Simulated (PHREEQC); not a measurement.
Predominance of Al at 25 °C: total Al 5e-05 mol/kgw, in an inert sodium salt; pH is set by adding NaOH or an inert acid, and the ionic strength runs from 0.010 to 0.54 mol/kgw over the map. No CO2 enters from the air. The second axis is log10 of total S(6) in mol/kgw; Al is present as Al, under 0.21 atm of O2. Only these solids could form: Gibbsite, Basaluminite.  Each point names the form that holds most of the Al.

All values are PHREEQC results (ion-association model, wateq4f.dat), not measurements.

```
log total S(6) | pH from 1 to 9 in steps of 0.5
  -0.9 | C  C  C  C  C  C  C  C  A  A  A  A  A  A  A  A  A
 -1.23 | C  C  C  C  C  C  C  C  A  A  A  A  A  A  A  A  A
 -1.57 | B  C  C  C  C  C  C  C  A  A  A  A  A  A  A  A  A
  -1.9 | B  C  C  C  C  C  C  C  A  A  A  A  A  A  A  A  A
 -2.23 | B  B  C  C  C  C  C  C  A  A  A  A  A  A  A  A  A
 -2.57 | B  B  B  C  C  C  C  C  A  A  A  A  A  A  A  A  A
  -2.9 | B  B  B  B  B  B  B  A  A  A  A  A  A  A  A  A  A
 -3.23 | B  B  B  B  B  B  B  A  A  A  A  A  A  A  A  A  A
 -3.57 | B  B  B  B  B  B  B  A  A  A  A  A  A  A  A  A  A
  -3.9 | B  B  B  B  B  B  B  A  A  A  A  A  A  A  A  A  A
 -4.23 | B  B  B  B  B  B  B  A  A  A  A  A  A  A  A  A  A
 -4.57 | B  B  B  B  B  B  B  A  A  A  A  A  A  A  A  A  A
  -4.9 | B  B  B  B  B  B  B  A  A  A  A  A  A  A  A  A  A
```

Key: A = Gibbsite (solid), B = Al+3, C = AlSO4+.

Phases and species missing from the database can't appear, and slow reactions may keep a real system off this map.
